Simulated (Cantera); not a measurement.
Cantera run:

```python
import numpy as np
import cantera as ct

gas_names = """
    F FO FO2 F2 F2O FS2F,fluorodisu N NF NF2 NF3 NO NO2 NO3 N2 N2O O O2 O3 S SF SF2 SF3 SF4 SF5 SF6 SN
    SO SOF2 SO2 SO2F2 SO3 S2 S2F2,thiothiony S2O S8
""".split()
cond_names = """
    S(cr1) S(cr2) S(L)
""".split()


# ... load() reads the species with a 1 bar reference pressure and builds the phases ...
atoms = {
    'SF6': {'S': 1, 'F': 6},
    'O2': {'O': 2},
    'N2': {'N': 2},
}
top_T = {}  # K; cautious upper limits of use, not melting points


# ... equilibrate(T, P, feed) seeds the gas with the atoms and calls Mixture.equilibrate('TP', solver="vcs", rtol=1e-11, max_steps=5000) ...
results = []
feed = {'SF6': 1, 'O2': 0.059, 'N2': 4.9}  # mol
T = 3348  # K
P = 150000  # Pa
mix = equilibrate(T, P, feed)
results.append((T, P, feed, dict(zip(mix.species_names, mix.species_moles))))
x = sorted(zip(gas.X, gas.species_names), reverse=True)
print(f"T = {T:g} K  P = {P:g} Pa  gas = {mix.phase_moles(0):.4g} mol")
print("   x: " + "  ".join(f"{s} {v:.3e}" for v, s in x if v > 0.0001))
print("   condensed (mol): " + ("  ".join(f"{mix.phase(i).name} {mix.phase_moles(i):.4g}"
      for i in range(1, mix.n_phases) if mix.phase_moles(i) > 1e-12) or "none"))
```

Output:

```
T = 3348 K  P = 150000 Pa  gas = 11.66 mol
   x: F 5.007e-01  N2 4.199e-01  S 4.768e-02  SF 1.188e-02  S2 8.578e-03  SO 7.537e-03  O 1.451e-03  SF2 1.018e-03  NO 5.976e-04  SN 2.277e-04  SO2 2.261e-04
   condensed (mol): none
```

Method: chemical equilibrium by Gibbs-energy minimisation in Cantera with the NASA 1993 tables (ideal gas, pure condensed phases).
